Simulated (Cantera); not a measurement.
A freely propagating, adiabatic, planar premixed flame of CH4 : O2 : N2 = 1 : 1.67 : 6.27 (molar parts), equivalence ratio 1.2, unburnt at 425 K and 0.540 bar; mixture-averaged transport, grid criteria slope 0.08 and curve 0.16, no radiation.

Computed with Cantera and GRI-Mech 3.0 (53 species, 325 reactions). Burning velocities carry a grid error of a few per cent, more on coarse grids.

Question: What does this change do: inlet temperature 425 to 498 K?

Answer: 
| quantity | before | after |
|---|---|---|
| laminar burning velocity | 74.6 cm/s | 98.8 cm/s |
| thermal thickness | 0.650 mm | 0.610 mm |
| peak x(H2) | 0.0385 | 0.0395 |
| peak x(H2O2) | 9.48e-6 | 7.79e-6 |
| peak x(CH2CO) | 0.000167 | 0.000179 |
| peak x(CO) | 0.0664 | 0.0678 |

Question: What does this change do: inlet temperature 425 to 675 K?

Answer: 
```json
[
 {"quantity": "laminar burning velocity", "before": "74.6 cm/s", "after": "177 cm/s"},
 {"quantity": "thermal thickness", "before": "0.650 mm", "after": "0.536 mm"},
 {"quantity": "peak x(H2)", "before": "0.0385", "after": "0.0419"},
 {"quantity": "peak x(H2O2)", "before": "9.48e-6", "after": "5.96e-6"},
 {"quantity": "peak x(CH2CO)", "before": "0.000167", "after": "0.000213"},
 {"quantity": "peak x(CO)", "before": "0.0664", "after": "0.0710"}
]
```

Question: What does this change do: N2 6.27 to 5 parts?

Answer: 
```tsv
quantity	before	after
laminar burning velocity	74.6 cm/s	105 cm/s
thermal thickness	0.650 mm	0.521 mm
peak x(H2)	0.0385	0.0463
peak x(H2O2)	9.48e-6	9.83e-6
peak x(CH2CO)	0.000167	0.000217
peak x(CO)	0.0664	0.0802
```
